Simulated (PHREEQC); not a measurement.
Part of a PHREEQC output (ion-association model, phreeqc.dat) (species under 1e-09 mol/kgw left out):

```
Initial solution 1.

-----------------------------Solution composition------------------------------

	Elements           Molality       Moles

	Cl                2.700e-02   2.700e-02
	Mn(2)             2.900e-04   2.900e-04
	S(6)              2.890e-03   2.890e-03
	Zn                2.600e-03   2.600e-03

----------------------------Description of solution----------------------------

                                       pH  =   1.655      Charge balance
                                       pe  =   4.000
    Specific Conductance (µS/cm,  25°C)  = 10156
                        Density (g/cm³)  =   0.99798
                               Volume (L)  =   1.00347
                        Activity of water  =   0.999
                 Ionic strength (mol/kgw)  =   3.456e-02
                       Mass of water (kg)  =   1.000e+00
                 Total alkalinity (eq/kg)  =  -2.700e-02
                       Temperature (°C)  =  25.00
                  Electrical balance (eq)  =  -2.489e-16
 Percent error, 100*(Cat-|An|)/(Cat+|An|)  =  -0.00
                               Iterations  =   9
                                  Total H  = 1.110394e+02
                                  Total O  = 5.551778e+01

----------------------------Distribution of species----------------------------

                                               Log       Log       Log    mole V
   Species          Molality    Activity  Molality  Activity     Gamma  cm³/mol

   H+              2.547e-02   2.212e-02    -1.594    -1.655    -0.061      0.00
   H2O             5.551e+01   9.990e-01     1.744    -0.000     0.000     18.07
Cl            2.700e-02
   Cl-             2.689e-02   2.252e-02    -1.570    -1.647    -0.077     18.22
   ZnCl+           8.670e-05   7.275e-05    -4.062    -4.138    -0.076    -13.91
   MnCl+           1.491e-05   1.261e-05    -4.827    -4.899    -0.073     -2.99
   ZnCl2           1.702e-06   1.716e-06    -5.769    -5.766     0.003    102.03
   MnCl2           1.230e-07   1.240e-07    -6.910    -6.907     0.003     85.89
   ZnCl3-          5.168e-08   4.336e-08    -7.287    -7.363    -0.076     16.87
Mn(2)         2.900e-04
   Mn+2            2.604e-04   1.375e-04    -3.584    -3.862    -0.278    -19.01
   MnCl+           1.491e-05   1.261e-05    -4.827    -4.899    -0.073     -2.99
   MnSO4           1.453e-05   1.465e-05    -4.838    -4.834     0.003     22.54
   MnCl2           1.230e-07   1.240e-07    -6.910    -6.907     0.003     85.89
S(6)          2.890e-03
   HSO4-           1.531e-03   1.289e-03    -2.815    -2.890    -0.075     40.42
   SO4-2           1.174e-03   5.994e-04    -2.930    -3.222    -0.292     15.09
   ZnSO4           1.673e-04   1.686e-04    -3.777    -3.773     0.003     21.71
   MnSO4           1.453e-05   1.465e-05    -4.838    -4.834     0.003     22.54
   Zn(SO4)2-2      1.634e-06   8.215e-07    -5.787    -6.085    -0.299    -12.30
Zn            2.600e-03
   Zn+2            2.343e-03   1.200e-03    -2.630    -2.921    -0.291    -24.93
   ZnSO4           1.673e-04   1.686e-04    -3.777    -3.773     0.003     21.71
   ZnCl+           8.670e-05   7.275e-05    -4.062    -4.138    -0.076    -13.91
   ZnCl2           1.702e-06   1.716e-06    -5.769    -5.766     0.003    102.03
   Zn(SO4)2-2      1.634e-06   8.215e-07    -5.787    -6.085    -0.299    -12.30
   ZnCl3-          5.168e-08   4.336e-08    -7.287    -7.363    -0.076     16.87

------------------------------Saturation indices-------------------------------

  Phase               SI** log IAP   log K(298 K,   1 atm)

  H2(g)           -11.36    -14.46   -3.10  H2
  H2O(g)           -1.50     -0.00    1.50  H2O
  Hausmannite     -51.38      9.65   61.03  Mn3O4
  Manganite       -20.24      5.10   25.34  MnOOH
  O2(g)           -60.57    -63.46   -2.89  O2
  Pyrochroite     -15.75     -0.55   15.20  Mn(OH)2
  Pyrolusite      -30.62     10.76   41.38  MnO2:H2O
  Zn(OH)2(e)      -11.11      0.39   11.50  Zn(OH)2

**For a gas, SI = log10(fugacity). Fugacity = pressure * phi / 1 atm.
  For ideal gases, phi = 1.
```

**Question.** What share of the Mn does its main species hold, and what mean charge does dissolved Mn carry?

**Answer.** Mn+2 holds 90 % of the Mn; over all its species the charge per Mn is 1.85.

This is a speciation only: nothing precipitates in the calculation. Rows of some solids may be left out of the saturation table. The pe isn't typed and stays at its default of 4, so the indices of metals, sulfur and redox gases mean little.
